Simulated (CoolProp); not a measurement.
A single-stage vapour-compression cycle with the fluid: evaporating at 262.15 K (dew point), condensing at 316.15 K (bubble point), superheat 0 K, subcooling 2 K, compressor efficiency 0.7, no pressure losses. The same conditions are run with several fluids, on thermodynamics alone (safety and materials aside).

Model: reference Helmholtz-energy equation of state of each fluid (R1234ze(E): Thol 2016; n-perfluoropentane: Gao 2022; R1336mzz(Z): McLinden 2020; R115: Lemmon 2016; R1132(E): Akasaka 2024; trans-2-butene: Lemmon 2005), in CoolProp.

| fluid | cooling COP | pressure ratio | discharge temperature (K) | refrigerating effect (kJ/kg) | volumetric capacity (kJ/m³) |
|---|---|---|---|---|---|
| R1234ze(E) | 2.55 | (withheld) | 327.6 | 120 | 940 |
| n-perfluoropentane | 2.14 | 9.37 | 316.1 | (withheld) | 112 |
| R1336mzz(Z) | (withheld) | 10.0 | (withheld) | 122 | 131 |
| R115 | 2.14 | 4.60 | (withheld) | 57.7 | 1390 |
| R1132(E) | 2.43 | 4.51 | 353.2 | 169 | 3180 |
| trans-2-butene | (withheld) | (withheld) | (withheld) | 297 | 496 |

Question: Complete the blanks.

Answer: 
- R1234ze(E), pressure ratio: 5.87
- n-perfluoropentane, refrigerating effect (kJ/kg): 48.1
- R1336mzz(Z), cooling COP: 2.67
- R1336mzz(Z), discharge temperature (K): 321.2
- R115, discharge temperature (K): 317.5
- trans-2-butene, cooling COP: 2.79
- trans-2-butene, pressure ratio: 6.34
- trans-2-butene, discharge temperature (K): 336.5

The compression ends wet for: n-perfluoropentane.
